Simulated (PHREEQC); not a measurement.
Predominance of Cu at 25 °C: total Cu 2e-05 mol/kgw, in an inert sodium salt; pH is set by adding NaOH or an inert acid, and the ionic strength runs from 0.0011 to 0.14 mol/kgw over the map. No CO2 enters from the air. The second axis is pe, inside the stability field of water, with full redox equilibrium. The run lets Tenorite, CuMetal, Cuprite precipitate or redissolve, and no other solid.  Each point names the form that holds most of the Cu.

Computed with PHREEQC (ion-association model, wateq4f.dat).

Task: Which form predominates at each of these points? (1) pH 9, pe -5 (Eh -0.30 V); (2) pH 8, pe 1 (Eh 0.06 V); (3) pH 2, pe 11 (Eh 0.65 V); (4) pH 13, pe -3 (Eh -0.18 V); (5) pH 1, pe 9 (Eh 0.53 V).

Result: (1) CuMetal (solid); (2) Cuprite (solid); (3) Cu+2; (4) Cuprite (solid); (5) Cu+2.

Phases and species missing from the database can't appear, and slow reactions may keep a real system off this map.
